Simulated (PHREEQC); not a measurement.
Part of a PHREEQC output (ion-association model, wateq4f.dat) (species under 1e-09 mol/kgw left out):

```
Initial solution 1.

-----------------------------Solution composition------------------------------

	Elements           Molality       Moles

	F                 1.705e-01   1.705e-01
	N(-3)             1.700e-01   1.700e-01
	Si                3.900e-05   3.900e-05

----------------------------Description of solution----------------------------

                                       pH  =   5.904      Charge balance
                                       pe  =   4.000
                        Activity of water  =   0.994
                 Ionic strength (mol/kgw)  =   1.700e-01
                       Mass of water (kg)  =   1.000e+00
                 Total alkalinity (eq/kg)  =  -4.640e-04
                       Temperature (°C)  =  25.00
                  Electrical balance (eq)  =  -1.861e-15
 Percent error, 100*(Cat-|An|)/(Cat+|An|)  =  -0.00
                               Iterations  =   8
                                  Total H  = 1.116927e+02
                                  Total O  = 5.550622e+01

----------------------------Distribution of species----------------------------

                                               Log       Log       Log    mole V
   Species          Molality    Activity  Molality  Activity     Gamma  cm³/mol

   H+              1.551e-06   1.247e-06    -5.810    -5.904    -0.095      0.00
   OH-             1.109e-08   7.984e-09    -7.955    -8.098    -0.143     (0)
   H2O             5.551e+01   9.942e-01     1.744    -0.003     0.000     18.07
F             1.705e-01
   F-              1.697e-01   1.222e-01    -0.770    -0.913    -0.143     (0)
   HF              2.197e-04   2.285e-04    -3.658    -3.641     0.017     (0)
   HF2-            1.488e-04   1.071e-04    -3.827    -3.970    -0.143     (0)
   SiF6-2          3.807e-05   1.200e-05    -4.419    -4.921    -0.502     (0)
   H2F2            1.308e-07   1.360e-07    -6.883    -6.866     0.017     (0)
N(-3)         1.700e-01
   NH4+            1.699e-01   1.281e-01    -0.770    -0.893    -0.123     (0)
   NH3             5.854e-05   5.854e-05    -4.233    -4.233     0.000     (0)
Si            3.900e-05
   SiF6-2          3.807e-05   1.200e-05    -4.419    -4.921    -0.502     (0)
   H4SiO4          9.264e-07   9.633e-07    -6.033    -6.016     0.017     (0)

------------------------------Saturation indices-------------------------------

  Phase               SI** log IAP   log K(298 K,   1 atm)

  Chalcedony       -2.46     -6.01   -3.55  SiO2
  Cristobalite     -2.42     -6.01   -3.59  SiO2
  H2(g)           -19.81    -22.96   -3.15  H2
  H2O(g)           -1.51     -0.00    1.51  H2O
  NH3(g)           -6.00     -4.23    1.77  NH3
  O2(g)           -43.58    -46.47   -2.89  O2
  Quartz           -2.03     -6.01   -3.98  SiO2
  Silicagel        -2.99     -6.01   -3.02  SiO2
  SiO2(a)          -3.30     -6.01   -2.71  SiO2

**For a gas, SI = log10(fugacity). Fugacity = pressure * phi / 1 atm.
  For ideal gases, phi = 1.
```

Task: What share of the Si does its main species hold, and what mean charge does dissolved Si carry?

Result: SiF6-2 holds 98 % of the Si; over all its species the charge per Si is -1.95.

This is a speciation only: nothing precipitates in the calculation. SiF6-2 is the database's only silicon fluoride. Rows of some solids may be left out of the saturation table. The pe isn't typed and stays at its default of 4, so the indices of metals, sulfur and redox gases mean little.
